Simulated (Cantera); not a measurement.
## Stirred combustor or abatement burner

A perfectly stirred reactor is fed with C₂H₆ : O₂ : N₂ = 1 : 6.14 : 25.2 (molar parts), equivalence ratio 0.57, at 10.0 bar; it is adiabatic with a 600 K inlet, and is followed from long to short residence time, starting on the burning branch (τ in s: 0.5, 0.17, 0.057, 0.019, 0.0065, 0.0022, 0.00075, 0.00025, 8.6e-05, 2.9e-05, 9.9e-06, 3.3e-06).

Model: GRI-Mech 3.0 (53 species, 325 reactions), integrated in Cantera.

```csv
τ (s),T (K),x C₂H₆,x O₂,x OH,x CO,x NO₂
0.50,1809,9.63e-8,0.0803,0.000323,2.95e-5,3.87e-7
0.17,1808,2.65e-7,0.0803,0.000348,5.39e-5,1.85e-7
0.057,1807,6.92e-7,0.0803,0.000406,0.000114,1.18e-7
0.019,1806,1.68e-6,0.0804,0.000512,0.000251,1.07e-7
0.0065,1802,3.75e-6,0.0805,0.000671,0.000537,1.19e-7
0.0022,1795,8.26e-6,0.0808,0.000887,0.00115,1.28e-7
0.00075,1780,1.82e-5,0.0815,0.00114,0.00247,1.11e-7
0.00025,1749,4.44e-5,0.0834,0.00133,0.00563,6.95e-8
8.6e-5,600,0.0309,0.190,<1e-12,<1e-12,<1e-12
2.9e-5,600,0.0309,0.190,<1e-12,<1e-12,<1e-12
9.9e-6,600,0.0309,0.190,<1e-12,<1e-12,<1e-12
3.3e-6,600,0.0309,0.190,<1e-12,<1e-12,<1e-12
```
x: mole fraction; the columns are a selection and need not sum to one.
